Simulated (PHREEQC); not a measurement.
Part of a PHREEQC output (Pitzer model, pitzer.dat) (species under 1e-09 mol/kgw left out):

```
Initial solution 1.

-----------------------------Solution composition------------------------------

	Elements           Molality       Moles

	C(4)              1.400e-02   1.400e-02
	Na                1.400e-02   1.400e-02

----------------------------Description of solution----------------------------

                                       pH  =   8.219      Charge balance
                                       pe  =   4.000
    Specific Conductance (µS/cm,  25°C)  = 1222
                        Density (g/cm³)  =   0.99789
                               Volume (L)  =   1.00329
                        Activity of water  =   1.000
                 Ionic strength (mol/kgw)  =   1.417e-02
                       Mass of water (kg)  =   1.000e+00
                 Total alkalinity (eq/kg)  =   1.400e-02
                       Total CO2 (mol/kg)  =   1.400e-02
                       Temperature (°C)  =  25.00
                  Electrical balance (eq)  =   7.601e-15
 Percent error, 100*(Cat-|An|)/(Cat+|An|)  =   0.00
                               Iterations  =  11
                         Gamma iterations  =   3
                      Osmotic coefficient  =   0.98548
                         Density of water  =   0.99704
                                  Total H  = 1.110261e+02
                                  Total O  = 5.554804e+01

----------------------------Distribution of species----------------------------

                                                    MacInnes  MacInnes
                                MacInnes       Log       Log       Log    mole V
   Species          Molality    Activity  Molality  Activity     Gamma  cm³/mol

   OH-             1.893e-06   1.675e-06    -5.723    -5.776    -0.053     -4.01
   H+              7.100e-09   6.041e-09    -8.149    -8.219    -0.070      0.00
   H2O             5.551e+01   9.995e-01     1.744    -0.000     0.000     18.07
C(4)          1.400e-02
   HCO3-           1.365e-02   1.315e-02    -1.865    -1.881    -0.016     24.85
   CO2             1.741e-04   1.745e-04    -3.759    -3.758     0.001     34.43
   CO3-2           1.722e-04   9.971e-05    -3.764    -4.001    -0.237     -3.42
Na            1.400e-02
   Na+             1.400e-02   1.304e-02    -1.854    -1.885    -0.031     -1.35

------------------------------Saturation indices-------------------------------

  Phase               SI** log IAP   log K(298 K,   1 atm)

  CO2(g)           -2.29     -3.76   -1.47  CO2
  H2O(g)           -1.50     -0.00    1.50  H2O
  Nahcolite        -3.36    -14.10  -10.74  NaHCO3
  Natron           -6.95     -7.77   -0.82  Na2CO3:10H2O
  Trona           -10.49    -21.88  -11.38  Na3H(CO3)2:2H2O

**For a gas, SI = log10(fugacity). Fugacity = pressure * phi / 1 atm.
  For ideal gases, phi = 1.
```

**Question.** What share of the C does its main species hold, and what mean charge does dissolved C carry?

**Answer.** HCO3- holds 98 % of the C; over all its species the charge per C is -1.00.

This is a speciation only: nothing precipitates in the calculation. Rows of some solids may be left out of the saturation table. The pe isn't typed and stays at its default of 4, so the indices of metals, sulfur and redox gases mean little.
